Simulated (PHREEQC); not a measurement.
PHREEQC input (ion-association model, wateq4f.dat):

```
SOLUTION 1
  temp 80
  units mol/kgw
  pH 7 charge
  N(5) 0.38
  Ni 0.19
  Cl 0.00243
  K 0.00243
  S(6) 0.0015
  Mn(2) 0.0015
END
```

Output (species under 1e-12 mol/kgw left out):

```
Initial solution 1.

-----------------------------Solution composition------------------------------

	Elements           Molality       Moles

	Cl                2.430e-03   2.430e-03
	K                 2.430e-03   2.430e-03
	Mn(2)             1.500e-03   1.500e-03
	N(5)              3.800e-01   3.800e-01
	Ni                1.900e-01   1.900e-01
	S(6)              1.500e-03   1.500e-03

----------------------------Description of solution----------------------------

                                       pH  =   4.880      Charge balance
                                       pe  =   4.000
                        Activity of water  =   0.990
                 Ionic strength (mol/kgw)  =   5.738e-01
                       Mass of water (kg)  =   1.000e+00
                 Total alkalinity (eq/kg)  =  -3.743e-14
                       Temperature (°C)  =  80.00
                  Electrical balance (eq)  =   3.039e-11
 Percent error, 100*(Cat-|An|)/(Cat+|An|)  =   0.00
                               Iterations  =   7
                                  Total H  = 1.110125e+02
                                  Total O  = 5.665224e+01

----------------------------Distribution of species----------------------------

                                               Log       Log       Log    mole V
   Species          Molality    Activity  Molality  Activity     Gamma  cm³/mol

   H+              1.783e-05   1.319e-05    -4.749    -4.880    -0.131      0.00
   OH-             3.101e-08   1.834e-08    -7.508    -7.737    -0.228     (0)
   H2O             5.551e+01   9.902e-01     1.744    -0.004     0.000     18.54
Cl            2.430e-03
   Cl-             2.200e-03   1.327e-03    -2.658    -2.877    -0.220     (0)
   NiCl+           2.265e-04   1.612e-04    -3.645    -3.793    -0.148     (0)
   MnCl+           2.512e-06   1.623e-06    -5.600    -5.790    -0.190     (0)
   NiCl2           6.804e-07   7.765e-07    -6.167    -6.110     0.057     (0)
   MnCl2           8.237e-10   9.401e-10    -9.084    -9.027     0.057     (0)
K             2.430e-03
   K+              2.427e-03   1.464e-03    -2.615    -2.834    -0.220     (0)
   KSO4-           2.845e-06   1.873e-06    -5.546    -5.727    -0.182     (0)
Mn(2)         1.500e-03
   Mn+2            1.444e-03   3.003e-04    -2.840    -3.523    -0.682     (0)
   Mn(NO3)2        4.416e-05   5.040e-05    -4.355    -4.298     0.057     (0)
   MnSO4           9.186e-06   1.048e-05    -5.037    -4.979     0.057     (0)
   MnCl+           2.512e-06   1.623e-06    -5.600    -5.790    -0.190     (0)
   MnOH+           3.949e-08   2.552e-08    -7.404    -7.593    -0.190     (0)
   MnCl2           8.237e-10   9.401e-10    -9.084    -9.027     0.057     (0)
N(5)          3.800e-01
   NO3-            3.799e-01   2.163e-01    -0.420    -0.665    -0.245     (0)
   Mn(NO3)2        4.416e-05   5.040e-05    -4.355    -4.298     0.057     (0)
Ni            1.900e-01
   Ni+2            1.888e-01   4.836e-02    -0.724    -1.316    -0.591     (0)
   NiSO4           9.975e-04   1.138e-03    -3.001    -2.944     0.057     (0)
   NiCl+           2.265e-04   1.612e-04    -3.645    -3.793    -0.148     (0)
   NiOH+           1.843e-05   1.311e-05    -4.734    -4.882    -0.148     (0)
   NiCl2           6.804e-07   7.765e-07    -6.167    -6.110     0.057     (0)
   Ni(SO4)2-2      1.296e-08   3.320e-09    -7.887    -8.479    -0.591     (0)
   Ni(OH)2         2.388e-11   2.725e-11   -10.622   -10.565     0.057     (0)
S(6)          1.500e-03
   NiSO4           9.975e-04   1.138e-03    -3.001    -2.944     0.057     (0)
   SO4-2           4.898e-04   8.097e-05    -3.310    -4.092    -0.782     (0)
   MnSO4           9.186e-06   1.048e-05    -5.037    -4.979     0.057     (0)
   KSO4-           2.845e-06   1.873e-06    -5.546    -5.727    -0.182     (0)
   HSO4-           6.759e-07   4.255e-07    -6.170    -6.371    -0.201     (0)
   Ni(SO4)2-2      1.296e-08   3.320e-09    -7.887    -8.479    -0.591     (0)

------------------------------Saturation indices-------------------------------

  Phase               SI** log IAP   log K(353 K,   1 atm)

  Birnessite      -19.61     23.99   43.60  MnO2
  Bunsenite        -1.28      8.44    9.72  NiO
  H2(g)           -17.76    -21.11   -3.35  H2
  H2O(g)           -0.31     -0.00    0.31  H2O
  Hausmannite     -13.09     36.45   49.54  Mn3O4
  Manganite       -10.23     15.11   25.34  MnOOH
  MnCl2:4H2O      -13.99     -9.29    4.69  MnCl2:4H2O
  MnSO4            -8.52     -7.61    0.90  MnSO4
  Morenosite       -3.41     -5.44   -2.02  NiSO4:7H2O
  Ni(OH)2          -5.84      8.44   14.28  Ni(OH)2
  Ni4(OH)6SO4     -12.10     19.90   32.00  Ni4(OH)6SO4
  Nsutite         -18.58     23.99   42.56  MnO2
  O2(g)           -32.08    -35.18   -3.11  O2
  Pyrochroite      -8.97      6.23   15.20  Mn(OH)2
  Pyrolusite       -9.96     23.99   33.95  MnO2
  Retgersite       -3.52     -5.43   -1.91  NiSO4:6H2O

**For a gas, SI = log10(fugacity). Fugacity = pressure * phi / 1 atm.
  For ideal gases, phi = 1.
```

This is a speciation only: nothing precipitates in the calculation. Complexes and solids missing from the database can't appear. Constants without temperature data keep their 25 °C values here. Rows of some solids may be left out of the saturation table. The pe isn't typed and stays at its default of 4, so the indices of metals, sulfur and redox gases mean little. Solids whose constants lack an enthalpy keep their 25 °C log K in the table.
